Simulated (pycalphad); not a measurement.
**Phase fractions of Al-1.79Si-1.82C (at.%)**

All values are pycalphad results on the COST 507 light-alloy database (1999) (1 atm), not direct measurements. The data set is of 1999 and partly superseded. Phase fractions are per mole of atoms.

```json
[
 {"T (K)": "1850", "liquid": "0.969", "AL4C3": "0.031", "AL8SIC7": "-", "fcc": "-", "AL4SIC4": "-", "diamond (Si)": "-"},
 {"T (K)": "1770", "liquid": "0.963", "AL4C3": "0.037", "AL8SIC7": "-", "fcc": "-", "AL4SIC4": "-", "diamond (Si)": "-"},
 {"T (K)": "1690", "liquid": "0.960", "AL4C3": "0.040", "AL8SIC7": "-", "fcc": "-", "AL4SIC4": "-", "diamond (Si)": "-"},
 {"T (K)": "1610", "liquid": "0.959", "AL4C3": "0.041", "AL8SIC7": "-", "fcc": "-", "AL4SIC4": "-", "diamond (Si)": "-"},
 {"T (K)": "1530", "liquid": "0.958", "AL4C3": "0.042", "AL8SIC7": "-", "fcc": "-", "AL4SIC4": "-", "diamond (Si)": "-"},
 {"T (K)": "1450", "liquid": "0.958", "AL4C3": "0.042", "AL8SIC7": "-", "fcc": "-", "AL4SIC4": "-", "diamond (Si)": "-"},
 {"T (K)": "1370", "liquid": "0.958", "AL4C3": "0.042", "AL8SIC7": "-", "fcc": "-", "AL4SIC4": "-", "diamond (Si)": "-"},
 {"T (K)": "1290", "liquid": "0.958", "AL4C3": "0.042", "AL8SIC7": "-", "fcc": "-", "AL4SIC4": "-", "diamond (Si)": "-"},
 {"T (K)": "1210", "liquid": "0.958", "AL4C3": "0.042", "AL8SIC7": "-", "fcc": "-", "AL4SIC4": "-", "diamond (Si)": "-"},
 {"T (K)": "1130", "liquid": "0.958", "AL4C3": "0.042", "AL8SIC7": "-", "fcc": "-", "AL4SIC4": "-", "diamond (Si)": "-"},
 {"T (K)": "1050", "liquid": "0.958", "AL4C3": "0.042", "AL8SIC7": "-", "fcc": "-", "AL4SIC4": "-", "diamond (Si)": "-"},
 {"T (K)": "970", "liquid": "0.958", "AL4C3": "-", "AL8SIC7": "0.042", "fcc": "-", "AL4SIC4": "-", "diamond (Si)": "-"},
 {"T (K)": "890", "liquid": "0.137", "AL4C3": "-", "AL8SIC7": "0.042", "fcc": "0.822", "AL4SIC4": "-", "diamond (Si)": "-"},
 {"T (K)": "810", "liquid": "-", "AL4C3": "-", "AL8SIC7": "-", "fcc": "0.956", "AL4SIC4": "0.041", "diamond (Si)": "0.003"},
 {"T (K)": "730", "liquid": "-", "AL4C3": "-", "AL8SIC7": "-", "fcc": "___", "AL4SIC4": "0.041", "diamond (Si)": "___"},
 {"T (K)": "650", "liquid": "-", "AL4C3": "-", "AL8SIC7": "0.042", "fcc": "0.945", "AL4SIC4": "-", "diamond (Si)": "0.014"},
 {"T (K)": "570", "liquid": "-", "AL4C3": "-", "AL8SIC7": "0.042", "fcc": "0.944", "AL4SIC4": "-", "diamond (Si)": "0.015"}
]
```

Some entries are withheld; supply them.


- 730, fcc: 0.950
- 730, diamond (Si): 0.009

Database names, with the compositions (at.%) that they take in these runs: AL4C3: Al 57 C 43; AL8SIC7: Al 50 C 44 Si 6; AL4SIC4: Al 44 C 44 Si 11.
